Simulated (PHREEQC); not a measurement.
Part of a PHREEQC output (ion-association model, wateq4f.dat) (species under 1e-09 mol/kgw left out):

```
Initial solution 1.

-----------------------------Solution composition------------------------------

	Elements           Molality       Moles

	Cl                5.200e-04   5.200e-04
	F                 1.800e-04   1.800e-04
	N(5)              3.600e-03   3.600e-03
	Na                1.800e-04   1.800e-04
	Pb                1.800e-03   1.800e-03
	Zn                2.600e-04   2.600e-04

----------------------------Description of solution----------------------------

                                       pH  =   5.337      Charge balance
                                       pe  =   4.000
                        Activity of water  =   1.000
                 Ionic strength (mol/kgw)  =   6.174e-03
                       Mass of water (kg)  =   1.000e+00
                 Total alkalinity (eq/kg)  =   2.440e-17
                       Temperature (°C)  =  20.00
                  Electrical balance (eq)  =   7.154e-16
 Percent error, 100*(Cat-|An|)/(Cat+|An|)  =   0.00
                               Iterations  =   7
                                  Total H  = 1.110124e+02
                                  Total O  = 5.551702e+01

----------------------------Distribution of species----------------------------

                                               Log       Log       Log    mole V
   Species          Molality    Activity  Molality  Activity     Gamma  cm³/mol

   H+              4.957e-06   4.602e-06    -5.305    -5.337    -0.032      0.00
   OH-             1.604e-09   1.475e-09    -8.795    -8.831    -0.036     (0)
   H2O             5.551e+01   9.999e-01     1.744    -0.000     0.000     18.05
Cl            5.200e-04
   Cl-             4.984e-04   4.583e-04    -3.302    -3.339    -0.036     (0)
   PbCl+           2.140e-05   1.970e-05    -4.670    -4.706    -0.036     (0)
   ZnCl+           2.023e-07   1.862e-07    -6.694    -6.730    -0.036     (0)
   PbCl2           1.571e-08   1.574e-08    -7.804    -7.803     0.001     (0)
F             1.800e-04
   F-              1.747e-04   1.606e-04    -3.758    -3.794    -0.036     (0)
   PbF+            3.800e-06   3.498e-06    -5.420    -5.456    -0.036     (0)
   HF              1.013e-06   1.014e-06    -5.994    -5.994     0.001     (0)
   ZnF+            4.367e-07   4.020e-07    -6.360    -6.396    -0.036     (0)
   NaF             1.531e-08   1.533e-08    -7.815    -7.814     0.001     (0)
   PbF2            1.146e-08   1.147e-08    -7.941    -7.940     0.001     (0)
N(5)          3.600e-03
   NO3-            3.536e-03   3.248e-03    -2.451    -2.488    -0.037     (0)
   PbNO3+          6.391e-05   5.883e-05    -4.194    -4.230    -0.036     (0)
Na            1.800e-04
   Na+             1.800e-04   1.658e-04    -3.745    -3.780    -0.036     (0)
   NaF             1.531e-08   1.533e-08    -7.815    -7.814     0.001     (0)
Pb            1.800e-03
   Pb+2            1.705e-03   1.225e-03    -2.768    -2.912    -0.144     (0)
   PbNO3+          6.391e-05   5.883e-05    -4.194    -4.230    -0.036     (0)
   PbCl+           2.140e-05   1.970e-05    -4.670    -4.706    -0.036     (0)
   PbOH+           5.635e-06   5.188e-06    -5.249    -5.285    -0.036     (0)
   PbF+            3.800e-06   3.498e-06    -5.420    -5.456    -0.036     (0)
   Pb2OH+3         2.993e-07   1.422e-07    -6.524    -6.847    -0.323     (0)
   PbCl2           1.571e-08   1.574e-08    -7.804    -7.803     0.001     (0)
   PbF2            1.146e-08   1.147e-08    -7.941    -7.940     0.001     (0)
Zn            2.600e-04
   Zn+2            2.593e-04   1.889e-04    -3.586    -3.724    -0.138     (0)
   ZnF+            4.367e-07   4.020e-07    -6.360    -6.396    -0.036     (0)
   ZnCl+           2.023e-07   1.862e-07    -6.694    -6.730    -0.036     (0)
   ZnOH+           3.323e-08   3.059e-08    -7.478    -7.514    -0.036     (0)

------------------------------Saturation indices-------------------------------

  Phase               SI** log IAP   log K(293 K,   1 atm)

  Cotunnite        -4.75     -9.59   -4.84  PbCl2
  H2(g)           -18.67    -21.80   -3.13  H2
  H2O(g)           -1.64     -0.00    1.64  H2O
  Halite           -8.69     -7.12    1.57  NaCl
  Litharge         -5.16      7.76   12.92  PbO
  Massicot         -5.36      7.76   13.12  PbO
  Matlockite       -0.52    -10.04   -9.53  PbClF
  Minium          -33.01     41.96   74.97  Pb3O4
  O2(g)           -47.56    -50.42   -2.85  O2
  Pb(OH)2          -0.56      7.76    8.32  Pb(OH)2
  Pb2O(OH)2       -10.68     15.52   26.20  PbO:Pb(OH)2
  Pb2O3           -26.84     34.20   61.04  Pb2O3
  PbF2             -3.07    -10.50   -7.43  PbF2
  PbMetal         -15.18    -10.91    4.26  Pb
  PbO:0.3H2O       -5.22      7.76   12.98  PbO:0.33H2O
  Plattnerite     -23.75     26.44   50.18  PbO2
  Zincite(c)       -4.46      6.95   11.41  ZnO
  Zn(NO3)2:6H2O   -12.07     -8.70    3.37  Zn(NO3)2:6H2O
  Zn(OH)2-a        -5.50      6.95   12.45  Zn(OH)2
  Zn(OH)2-b        -4.80      6.95   11.75  Zn(OH)2
  Zn(OH)2-c        -5.25      6.95   12.20  Zn(OH)2
  Zn(OH)2-e        -4.55      6.95   11.50  Zn(OH)2
  Zn(OH)2-g        -4.76      6.95   11.71  Zn(OH)2
  Zn2(OH)3Cl       -9.98      5.22   15.20  Zn2(OH)3Cl
  Zn5(OH)8Cl2     -21.10     17.40   38.50  Zn5(OH)8Cl2
  ZnCl2           -17.65    -10.40    7.25  ZnCl2
  ZnF2             -9.96    -11.31   -1.36  ZnF2
  ZnMetal         -37.94    -11.72   26.22  Zn
  ZnO(a)           -4.36      6.95   11.31  ZnO

**For a gas, SI = log10(fugacity). Fugacity = pressure * phi / 1 atm.
  For ideal gases, phi = 1.
```

### Question
What share of the Cl does its main species hold, and what mean charge does dissolved Cl carry?

### Answer
Cl- holds 96 % of the Cl; over all its species the charge per Cl is -0.92.

No solid was allowed to form. Complexes and solids missing from the database can't appear. Rows of some solids may be left out of the saturation table. The pe isn't typed and stays at its default of 4, so the indices of metals, sulfur and redox gases mean little.
